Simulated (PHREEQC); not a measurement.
Buffer: an equilibrium model

Make-up at 74 °C: 0.0087 mol/kgw NaHSO4, 0.089 mol/kgw Na2SO4 and 0.029 mol/kgw KCl. Closed to the air; pH follows from the charge balance.

Model: ion-association model, phreeqc.dat, run in PHREEQC.

Give the saturation index SI = log(IAP/K) of Sylvite (KCl), Halite (NaCl), before anything precipitates. Which could form?

Sylvite -4.62; Halite -4.23. All of them are undersaturated. (pH 3.00.)

Away from 25 °C the constants follow the database's enthalpies or fits; those with neither stay at their 25 °C values.

A positive SI says that a solid can form, not how fast.
